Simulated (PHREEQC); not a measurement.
PHREEQC input (ion-association model, phreeqc.dat):

```
SOLUTION 1
  temp 45
  units mol/kgw
  pH 7 charge
  F 0.0299
  K 0.0049
END
```

Output:

```
Initial solution 1.

-----------------------------Solution composition------------------------------

	Elements           Molality       Moles

	F                 2.990e-02   2.990e-02
	K                 4.900e-03   4.900e-03

----------------------------Description of solution----------------------------

                                       pH  =   2.743      Charge balance
                                       pe  =   4.000
    Specific Conductance (µS/cm,  45°C)  = 1949
                        Density (g/cm³)  =   0.99064
                               Volume (L)  =   1.01024
                        Activity of water  =   0.999
                 Ionic strength (mol/kgw)  =   6.859e-03
                       Mass of water (kg)  =   1.000e+00
                 Total alkalinity (eq/kg)  =  -2.500e-02
                       Temperature (°C)  =  45.00
                  Electrical balance (eq)  =  -3.040e-16
 Percent error, 100*(Cat-|An|)/(Cat+|An|)  =  -0.00
                               Iterations  =   8
                                  Total H  = 1.110374e+02
                                  Total O  = 5.550622e+01

----------------------------Distribution of species----------------------------

                                               Log       Log       Log    mole V
   Species          Molality    Activity  Molality  Activity     Gamma  cm³/mol

   H+              1.959e-03   1.806e-03    -2.708    -2.743    -0.035      0.00
   OH-             2.447e-11   2.232e-11   -10.611   -10.651    -0.040     -3.71
   H2O             5.551e+01   9.994e-01     1.744    -0.000     0.000     18.19
F             2.990e-02
   HF              2.244e-02   2.248e-02    -1.649    -1.648     0.001     13.21
   F-              6.258e-03   5.707e-03    -2.204    -2.244    -0.040     -1.35
   HF2-            6.008e-04   5.487e-04    -3.221    -3.261    -0.039     22.64
H(0)          3.828e-17
   H2              1.914e-17   1.917e-17   -16.718   -16.717     0.001     28.59
K             4.900e-03
   K+              4.900e-03   4.470e-03    -2.310    -2.350    -0.040      9.55
O(0)          0.000e+00
   O2              0.000e+00   0.000e+00   -52.898   -52.897     0.001     31.67

------------------------------Saturation indices-------------------------------

  Phase               SI** log IAP   log K(318 K,   1 atm)

  H2(g)           -13.58    -16.72   -3.13  H2
  H2O(g)           -1.03     -0.00    1.03  H2O
  O2(g)           -49.89    -52.90   -3.01  O2

**For a gas, SI = log10(fugacity). Fugacity = pressure * phi / 1 atm.
  For ideal gases, phi = 1.
```

This is a speciation only: nothing precipitates in the calculation. Constants without temperature data keep their 25 °C values here. Rows of some solids may be left out of the saturation table. The pe isn't typed and stays at its default of 4, so the indices of metals, sulfur and redox gases mean little. The printed conductance leaves out ions that have no diffusion coefficient in the database. Solids whose constants lack an enthalpy keep their 25 °C log K in the table.
